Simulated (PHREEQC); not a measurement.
Part of a PHREEQC output (ion-association model, phreeqc.dat) (species under 1e-09 mol/kgw left out):

```
Initial solution 1.

-----------------------------Solution composition------------------------------

	Elements           Molality       Moles

	C(4)              1.063e-05   1.063e-05  Equilibrium with CO2(g)
	Cl                7.100e-04   7.100e-04
	F                 1.608e-01   1.608e-01
	N(-3)             5.026e-02   5.026e-02
	Si                1.300e-04   1.300e-04

----------------------------Description of solution----------------------------

                                       pH  =   2.682      Charge balance
                                       pe  =   4.000
    Specific Conductance (µS/cm,  25°C)  = 5837
                        Density (g/cm³)  =   0.99877
                               Volume (L)  =   1.00534
                        Activity of water  =   0.997
                 Ionic strength (mol/kgw)  =   5.283e-02
                       Mass of water (kg)  =   1.000e+00
                 Total alkalinity (eq/kg)  =  -1.112e-01
                       Total CO2 (mol/kg)  =   1.063e-05
                       Temperature (°C)  =  25.00
                  Electrical balance (eq)  =  -1.446e-13
 Percent error, 100*(Cat-|An|)/(Cat+|An|)  =  -0.00
                               Iterations  =  21
                                  Total H  = 1.113242e+02
                                  Total O  = 5.550624e+01

----------------------------Distribution of species----------------------------

                                               Log       Log       Log    mole V
   Species          Molality    Activity  Molality  Activity     Gamma  cm³/mol

   H+              2.442e-03   2.080e-03    -2.612    -2.682    -0.070      0.00
   H2O             5.551e+01   9.966e-01     1.744    -0.001     0.000     18.07
C(4)          1.063e-05
   CO2             1.063e-05   1.076e-05    -4.973    -4.968     0.005     34.43
   HCO3-           2.778e-09   2.293e-09    -8.556    -8.640    -0.083     24.99
Cl            7.100e-04
   Cl-             7.100e-04   5.756e-04    -3.149    -3.240    -0.091     18.26
F             1.608e-01
   HF              9.451e-02   9.566e-02    -1.025    -1.019     0.005     12.50
   F-              3.797e-02   3.067e-02    -1.421    -1.513    -0.093     -1.13
   HF2-            1.376e-02   1.126e-02    -1.861    -1.949    -0.087     22.25
   SiF6-2          1.300e-04   5.937e-05    -3.886    -4.226    -0.340     43.32
N(-3)         5.026e-02
   NH4+            5.026e-02   4.005e-02    -1.299    -1.397    -0.099     18.12
   NH3             1.084e-08   1.097e-08    -7.965    -7.960     0.005     24.42
Si            1.300e-04
   SiF6-2          1.300e-04   5.937e-05    -3.886    -4.226    -0.340     43.32

------------------------------Saturation indices-------------------------------

  Phase               SI** log IAP   log K(298 K,   1 atm)

  Chalcedony      -11.05    -14.60   -3.55  SiO2
  CO2(g)           -3.50     -4.97   -1.47  CO2	 Pressure   0.0 atm, phi 1.000
  H2(g)           -13.41    -16.51   -3.10  H2
  H2O(g)           -1.50     -0.00    1.50  H2O
  NH3(g)           -9.76     -7.96    1.80  NH3
  O2(g)           -56.46    -59.35   -2.89  O2
  Quartz          -10.62    -14.60   -3.98  SiO2
  SiO2(a)         -11.89    -14.60   -2.71  SiO2

**For a gas, SI = log10(fugacity). Fugacity = pressure * phi / 1 atm.
  For ideal gases, phi = 1.
```

What share of the F does its main species hold, and what mean charge does dissolved F carry?

HF holds 59 % of the F; over all its species the charge per F is -0.32.

No solid was allowed to form. Complexes and solids missing from the database can't appear. SiF6-2 is the database's only silicon fluoride. Rows of some solids may be left out of the saturation table. The pe isn't typed and stays at its default of 4, so the indices of metals, sulfur and redox gases mean little. The printed conductance leaves out ions that have no diffusion coefficient in the database.
